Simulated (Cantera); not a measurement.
What does this Cantera script print?

```python
import numpy as np
import cantera as ct

gas_names = """
    O CL CL2 TiO TiCL4 TiOCL2
""".split()
cond_names = """
    TiCL3(s) Ti4O7(s) Ti4O7(L) TiO2(ru) TiO2(L) TiCL2(s) Ti3O5(a) Ti3O5(b) Ti3O5(L)
""".split()


# ... load() reads the species with a 1 bar reference pressure and builds the phases ...
species = {s.name: s for s in load("nasa_gas.yaml", gas_names) + load("nasa_condensed.yaml", cond_names)}
# Each term lists the table entries of one substance; the one whose range holds T is used.
reactions = {
    '7 O(g) + 4 TiCl3 = Ti4O7 + 12 Cl(g)':
        [(-7, ['O']), (-4, ['TiCL3(s)']), (1, ['Ti4O7(s)', 'Ti4O7(L)']), (12, ['CL'])],
    'TiO2 + TiCl2 = Cl2(g) + 2 TiO(g)':
        [(-1, ['TiO2(ru)', 'TiO2(L)']), (-1, ['TiCL2(s)']), (1, ['CL2']), (2, ['TiO'])],
    'Ti3O5 + Cl2(g) + 2 TiCl4(g) = 5 TiOCl2(g)':
        [(-1, ['Ti3O5(a)', 'Ti3O5(b)', 'Ti3O5(L)']), (-1, ['CL2']), (-2, ['TiCL4']), (5, ['TiOCL2'])],
}


def pick(names, T):
    return next(species[n] for n in names if species[n].thermo.min_temp <= T <= species[n].thermo.max_temp)


results = []
for label, terms in reactions.items():
    print(label)
    print("     T/K   dH/kJ  dS/(J/K)   dG/kJ   log10 K")
    for T in [448, 473, 498, 523, 548, 573, 598, 623, 648, 673]:
        used = [(nu, pick(names, T)) for nu, names in terms]
        dH = sum(nu * s.thermo.h(T) for nu, s in used) / 1e6
        dS = sum(nu * s.thermo.s(T) for nu, s in used) / 1e3
        dG = dH - T * dS / 1e3
        logK = -dG * 1e6 / (ct.gas_constant * T * np.log(10))
        results.append((label, T, dH, dS, dG, logK, [s.name for _, s in used]))
        print(f"{T:8g} {dH:8.1f} {dS:8.1f} {dG:8.1f} {logK:8.2f}")
```

Result:

```
7 O(g) + 4 TiCl3 = Ti4O7 + 12 Cl(g)
     T/K   dH/kJ  dS/(J/K)   dG/kJ   log10 K
     448   -813.1    475.2  -1026.0   119.62
     473   -813.7    473.8  -1037.9   114.61
     498   -814.3    472.7  -1049.7   110.10
     523   -814.7    471.9  -1061.5   106.01
     548   -815.1    471.1  -1073.3   102.30
     573   -815.4    470.5  -1085.0    98.91
     598   -815.7    470.0  -1096.8    95.80
     623   -816.0    469.6  -1108.5    92.94
     648   -816.2    469.2  -1120.3    90.30
     673   -816.4    468.9  -1132.0    87.86
TiO2 + TiCl2 = Cl2(g) + 2 TiO(g)
     T/K   dH/kJ  dS/(J/K)   dG/kJ   log10 K
     448   1564.4    539.8   1322.5  -154.20
     473   1563.5    537.9   1309.0  -144.56
     498   1562.6    536.0   1295.6  -135.89
     523   1561.6    534.2   1282.2  -128.06
     548   1560.7    532.4   1268.9  -120.95
     573   1559.7    530.7   1255.6  -114.46
     598   1558.7    529.0   1242.4  -108.52
     623   1557.7    527.4   1229.2  -103.06
     648   1556.7    525.8   1216.0   -98.02
     673   1555.7    524.3   1202.9   -93.36
Ti3O5 + Cl2(g) + 2 TiCl4(g) = 5 TiOCl2(g)
     T/K   dH/kJ  dS/(J/K)   dG/kJ   log10 K
     448   1252.5    528.8   1015.6  -118.41
     473   1238.3    497.4   1003.1  -110.77
     498   1237.4    495.5    990.6  -103.91
     523   1236.5    493.7    978.3   -97.70
     548   1235.6    492.0    966.0   -92.07
     573   1234.6    490.3    953.7   -86.94
     598   1233.7    488.7    941.4   -82.23
     623   1232.7    487.1    929.2   -77.91
     648   1231.8    485.6    917.1   -73.92
     673   1230.8    484.1    905.0   -70.24
```

Standard-state values (1 bar) from the NASA 1993 polynomials, evaluated with Cantera. Condensed species are held in their standard states even where they would react or evaporate.
